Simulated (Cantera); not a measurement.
## Equilibrium for silicon carbide growth: CH3SiCl3 + C2H4 + H2

A closed system holds: 1 mol CH3SiCl3, 0.72 mol C2H4, 960 mol H2.

Method: chemical equilibrium by Gibbs-energy minimisation in Cantera with the NASA 1993 tables (ideal gas, pure condensed phases). Candidate condensed phases: C, C6H6, C7H8, C8H18, Si, SiC; 109 gas species. The feed counts by its element totals alone. The tables' values for SiCl3 are old estimates. Equilibrium is a limit: real reactors are often held back by kinetics, nucleation or transport.

Stable condensed phases:

```
T in K \ P in Pa
            100    240    560   1300   3200   7500  18000  42000 100000
   2325       A      A      A      A      A      A      A      A      B
   2250       A      A      A      A      A      A      B      B      B
   2175       A      A      A      A      A      B      B      B      B
   2100       A      A      A      A      B      B      B      B      B
   2025       C      C      D      B      B      B      B      B      B
   1950       C      D      D      D      D      D      D      D      B
   1875       D      D      D      D      D      D      D      D      D
   1800       D      D      D      D      D      D      D      D      D
   1725       D      D      D      D      D      D      D      D      D
   1650       D      D      D      D      D      D      D      D      D
   1575       D      D      D      D      D      D      D      D      B
```

A: gas only; B: SiC; C: C; D: C + SiC.
